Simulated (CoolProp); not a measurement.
A single-stage vapour-compression cycle with the fluid: evaporating at 234.15 K (dew point), condensing at 281.15 K (bubble point), superheat 10 K, subcooling 2 K, compressor efficiency 0.8, no pressure losses. The same conditions are run with several fluids, on thermodynamics alone (safety and materials aside).

The numbers come from the reference Helmholtz-energy equation of state of each fluid (cis-2-butene: Lemmon 2005; R507A: Lemmon 2003; R124: de Vries 1995; R407C: Lemmon 2003; vinyl chloride: Thol 2022; 1-butene: Lemmon 2005) in CoolProp. Blends and air are pseudo-pure fits.

```
fluid           cooling COP  pressure ratio  discharge temperature (K)  refrigerating effect (kJ/kg)  volumetric capacity (kJ/m³)
--------------  -----------  --------------  -------------------------  ----------------------------  ---------------------------
cis-2-butene           3.44            8.53                      324.1                           372                          144
R507A                  3.18            5.50                      307.6                           140                         1040
R124                   3.35            7.82                      306.9                           137                          261
R407C                  2.80            8.11                      335.2                           187                          741
vinyl chloride         3.38            7.25                      355.6                           316                          312
1-butene               3.42            7.45                      315.6                           339                          218
```
